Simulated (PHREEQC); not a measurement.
PHREEQC input (ion-association model, phreeqc.dat):

```
SOLUTION 1
  temp 25
  units mmol/kgw
  pH 7 charge
  Cl 47.8
  Cd 23
  Na 1.8
END
```

Output (species under 1e-10 mol/kgw left out):

```
Initial solution 1.

-----------------------------Solution composition------------------------------

	Elements           Molality       Moles

	Cd                2.300e-02   2.300e-02
	Cl                4.780e-02   4.780e-02
	Na                1.800e-03   1.800e-03

----------------------------Description of solution----------------------------

                                       pH  =   5.688      Charge balance
                                       pe  =   4.000
    Specific Conductance (µS/cm,  25°C)  = 2983
                        Density (g/cm³)  =   1.00082
                               Volume (L)  =   1.00350
                        Activity of water  =   0.999
                 Ionic strength (mol/kgw)  =   4.120e-02
                       Mass of water (kg)  =   1.000e+00
                 Total alkalinity (eq/kg)  =   3.429e-16
                       Temperature (°C)  =  25.00
                  Electrical balance (eq)  =   5.386e-13
 Percent error, 100*(Cat-|An|)/(Cat+|An|)  =   0.00
                               Iterations  =   6
                                  Total H  = 1.110124e+02
                                  Total O  = 5.550622e+01

----------------------------Distribution of species----------------------------

                                               Log       Log       Log    mole V
   Species          Molality    Activity  Molality  Activity     Gamma  cm³/mol

   H+              2.381e-06   2.052e-06    -5.623    -5.688    -0.065      0.00
   OH-             5.980e-09   4.929e-09    -8.223    -8.307    -0.084     -3.90
   H2O             5.551e+01   9.990e-01     1.744    -0.000     0.000     18.07
Cd            2.300e-02
   CdCl+           1.297e-02   1.080e-02    -1.887    -1.967    -0.080      6.26
   Cd+2            8.807e-03   4.225e-03    -2.055    -2.374    -0.319    -18.29
   CdCl2           1.193e-03   1.204e-03    -2.923    -2.919     0.004     23.14
   CdCl3-          2.443e-05   2.033e-05    -4.612    -4.692    -0.080     69.48
   CdOHCl          2.151e-06   2.172e-06    -5.667    -5.663     0.004     (0)
   CdOH+           2.056e-07   1.711e-07    -6.687    -6.767    -0.080     (0)
   Cd2OH+3         1.849e-08   3.541e-09    -7.733    -8.451    -0.718     (0)
Cl            4.780e-02
   Cl-             3.237e-02   2.676e-02    -1.490    -1.573    -0.083     18.23
   CdCl+           1.297e-02   1.080e-02    -1.887    -1.967    -0.080      6.26
   CdCl2           1.193e-03   1.204e-03    -2.923    -2.919     0.004     23.14
   CdCl3-          2.443e-05   2.033e-05    -4.612    -4.692    -0.080     69.48
   CdOHCl          2.151e-06   2.172e-06    -5.667    -5.663     0.004     (0)
Na            1.800e-03
   Na+             1.800e-03   1.504e-03    -2.745    -2.823    -0.078     -1.24

------------------------------Saturation indices-------------------------------

  Phase               SI** log IAP   log K(298 K,   1 atm)

  Cd(OH)2          -4.65      9.00   13.65  Cd(OH)2
  H2(g)           -19.42    -22.53   -3.10  H2
  H2O(g)           -1.50     -0.00    1.50  H2O
  Halite           -5.97     -4.40    1.57  NaCl
  O2(g)           -44.44    -47.33   -2.89  O2

**For a gas, SI = log10(fugacity). Fugacity = pressure * phi / 1 atm.
  For ideal gases, phi = 1.
```

This is a speciation only: nothing precipitates in the calculation. Complexes and solids missing from the database can't appear. Rows of some solids may be left out of the saturation table. The pe isn't typed and stays at its default of 4, so the indices of metals, sulfur and redox gases mean little. The printed conductance leaves out ions that have no diffusion coefficient in the database.
